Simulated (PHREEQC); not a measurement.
Dissolve 0.011 mol/kgw CsF, 0.024 mol/kgw HI and 0.0047 mol/kgw H2SO4 at 92 °C. Closed to the air; pH follows from the charge balance.

The numbers come from PHREEQC with the ion-association model, wateq4f.dat.

```csv
quantity,before,after
pH,1.80,3.22
ionic strength (mol/kgw),0.0304,0.0385
HF (mol/kgw),0.0108,0.00793
HSO4- (mol/kgw),0.00394,0.000642
SO4-2 (mol/kgw),0.000755,0.00342
F- (mol/kgw),0.000144,0.00286
```

Q: What was changed between the two runs?
A) 0.04 mol/kgw HF added
B) diluted 2-fold with water
C) temperature from 92 to 50 °C
D) temperature from 92 to 20 °C
E) HI replaced by KI at the same molality

A: E, HI replaced by KI at the same molality

This is a speciation only: nothing precipitates in the calculation. Constants without temperature data keep their 25 °C values here.
